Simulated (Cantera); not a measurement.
An adiabatic, constant-pressure homogeneous reactor starts with 12.8 % CH4, 17.1 % O2, 70.1 % N2, at 1648 K and 19500 Torr.

Model: GRI-Mech 3.0 (53 species, 325 reactions), integrated in Cantera. The pressure lies above the range GRI-Mech 3.0 was tuned for (to about 10 atm).

Question: Predict: time of steepest temperature rise; temperature at 7.00 s; equilibrium temperature; x(O2) at 7.00 s; x(CO2) at 7.00 s; x(H2O2) at 7.00 s; x(CH2O) at 7.00 s; x(HCO) at 7.00 s.

Answer: 
```json
{
  "time_of_steepest_temperature_rise": "29.2 µs",
  "temperature at 7.00 s": "2900 K",
  "equilibrium_temperature": "2900 K",
  "x(O2) at 7.00 s": "0.000208 (gas-phase equilibrium 0.000208)",
  "x(CO2) at 7.00 s": "0.0285 (gas-phase equilibrium 0.0285)",
  "x(H2O2) at 7.00 s": "1.75e-7 (gas-phase equilibrium 1.75e-7)",
  "x(CH2O) at 7.00 s": "6.47e-8 (gas-phase equilibrium 6.47e-8)",
  "x(HCO) at 7.00 s": "1.18e-6 (gas-phase equilibrium 1.18e-6)"
}
```
